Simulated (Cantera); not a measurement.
What does this Cantera script print?

```python
import numpy as np
import cantera as ct

gas_names = """
    O2
""".split()
cond_names = """
    TiO2(ru) TiO2(L) TiO(a) TiO(b) TiO(L)
""".split()


# ... load() reads the species with a 1 bar reference pressure and builds the phases ...
species = {s.name: s for s in load("nasa_gas.yaml", gas_names) + load("nasa_condensed.yaml", cond_names)}
# Each term lists the table entries of one substance; the one whose range holds T is used.
reactions = {
    '2 TiO2 = 2 TiO + O2(g)':
        [(-2, ['TiO2(ru)', 'TiO2(L)']), (2, ['TiO(a)', 'TiO(b)', 'TiO(L)']), (1, ['O2'])],
}


def pick(names, T):
    return next(species[n] for n in names if species[n].thermo.min_temp <= T <= species[n].thermo.max_temp)


results = []
for label, terms in reactions.items():
    print(label)
    print("     T/K   dH/kJ  dS/(J/K)   dG/kJ   log10 K")
    for T in [400, 450, 500, 550, 600, 650, 700]:
        used = [(nu, pick(names, T)) for nu, names in terms]
        dH = sum(nu * s.thermo.h(T) for nu, s in used) / 1e6
        dS = sum(nu * s.thermo.s(T) for nu, s in used) / 1e3
        dG = dH - T * dS / 1e3
        logK = -dG * 1e6 / (ct.gas_constant * T * np.log(10))
        results.append((label, T, dH, dS, dG, logK, [s.name for _, s in used]))
        print(f"{T:8g} {dH:8.1f} {dS:8.1f} {dG:8.1f} {logK:8.2f}")
```

Result:

```
2 TiO2 = 2 TiO + O2(g)
     T/K   dH/kJ  dS/(J/K)   dG/kJ   log10 K
     400    803.8    173.1    734.6   -95.92
     450    803.5    172.4    725.9   -84.26
     500    803.2    171.6    717.3   -74.94
     550    802.8    171.0    708.8   -67.31
     600    802.5    170.4    700.2   -60.96
     650    802.2    170.0    691.7   -55.59
     700    802.0    169.6    683.2   -50.98
```

Standard-state values (1 bar) from the NASA 1993 polynomials, evaluated with Cantera. TiO: taken at fixed stoichiometry. Condensed species are held in their standard states even where they would react or evaporate.
